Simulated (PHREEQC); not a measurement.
Part of a PHREEQC output (ion-association model, phreeqc.dat) (species under 1e-09 mol/kgw left out):

```
Initial solution 1.

-----------------------------Solution composition------------------------------

	Elements           Molality       Moles

	Cl                9.100e-04   9.100e-04
	K                 9.100e-04   9.100e-04
	S(6)              1.200e-01   1.200e-01
	Zn                1.200e-01   1.200e-01

----------------------------Description of solution----------------------------

                                       pH  =   5.594      Charge balance
                                       pe  =   4.000
    Specific Conductance (µS/cm,  20°C)  = 7353
                        Density (g/cm³)  =   1.01758
                               Volume (L)  =   1.00183
                        Activity of water  =   0.997
                 Ionic strength (mol/kgw)  =   2.414e-01
                       Mass of water (kg)  =   1.000e+00
                 Total alkalinity (eq/kg)  =  -1.219e-14
                       Temperature (°C)  =  20.00
                  Electrical balance (eq)  =   1.300e-10
 Percent error, 100*(Cat-|An|)/(Cat+|An|)  =   0.00
                               Iterations  =   7
                                  Total H  = 1.110124e+02
                                  Total O  = 5.598622e+01

----------------------------Distribution of species----------------------------

                                               Log       Log       Log    mole V
   Species          Molality    Activity  Molality  Activity     Gamma  cm³/mol

   H+              3.213e-06   2.544e-06    -5.493    -5.594    -0.101      0.00
   OH-             3.869e-09   2.683e-09    -8.412    -8.571    -0.159     -3.65
   H2O             5.551e+01   9.972e-01     1.744    -0.001     0.000     18.05
Cl            9.100e-04
   Cl-             8.780e-04   6.177e-04    -3.057    -3.209    -0.153     18.32
   ZnCl+           3.185e-05   2.248e-05    -4.497    -4.648    -0.151    -19.74
   ZnOHCl          1.284e-07   1.357e-07    -6.892    -6.867     0.024     (0)
   ZnCl2           1.348e-08   1.425e-08    -7.870    -7.846     0.024    112.53
K             9.100e-04
   K+              8.470e-04   5.923e-04    -3.072    -3.227    -0.155      9.20
   KSO4-           6.301e-05   4.640e-05    -4.201    -4.333    -0.133     34.38
S(6)          1.200e-01
   SO4-2           4.427e-02   1.218e-02    -1.354    -1.914    -0.560     15.46
   ZnSO4           4.397e-02   4.648e-02    -1.357    -1.333     0.024     22.58
   Zn(SO4)2-2      1.585e-02   4.786e-03    -1.800    -2.320    -0.520    -13.93
   KSO4-           6.301e-05   4.640e-05    -4.201    -4.333    -0.133     34.38
   HSO4-           3.653e-06   2.708e-06    -5.437    -5.567    -0.130     40.31
Zn            1.200e-01
   Zn+2            6.015e-02   1.692e-02    -1.221    -1.771    -0.551    -24.13
   ZnSO4           4.397e-02   4.648e-02    -1.357    -1.333     0.024     22.58
   Zn(SO4)2-2      1.585e-02   4.786e-03    -1.800    -2.320    -0.520    -13.93
   ZnCl+           3.185e-05   2.248e-05    -4.497    -4.648    -0.151    -19.74
   ZnOH+           6.672e-06   4.946e-06    -5.176    -5.306    -0.130     (0)
   ZnOHCl          1.284e-07   1.357e-07    -6.892    -6.867     0.024     (0)
   Zn(OH)2         3.097e-08   3.274e-08    -7.509    -7.485     0.024     (0)
   ZnCl2           1.348e-08   1.425e-08    -7.870    -7.846     0.024    112.53

------------------------------Saturation indices-------------------------------

  Phase               SI** log IAP   log K(293 K,   1 atm)

  H2(g)           -19.23    -22.32   -3.09  H2
  H2O(g)           -1.63     -0.00    1.63  H2O
  O2(g)           -46.54    -49.39   -2.85  O2
  Sylvite          -7.31     -6.44    0.87  KCl
  Zn(OH)2(e)       -2.08      9.42   11.50  Zn(OH)2

**For a gas, SI = log10(fugacity). Fugacity = pressure * phi / 1 atm.
  For ideal gases, phi = 1.
```

Problem. What share of the S does its main species hold, and what mean charge does dissolved S carry?

Solution. SO4-2 holds 37 % of the S; over all its species the charge per S is -1.00.

This is a speciation only: nothing precipitates in the calculation. Rows of some solids may be left out of the saturation table. The pe isn't typed and stays at its default of 4, so the indices of metals, sulfur and redox gases mean little. The printed conductance leaves out ions that have no diffusion coefficient in the database.
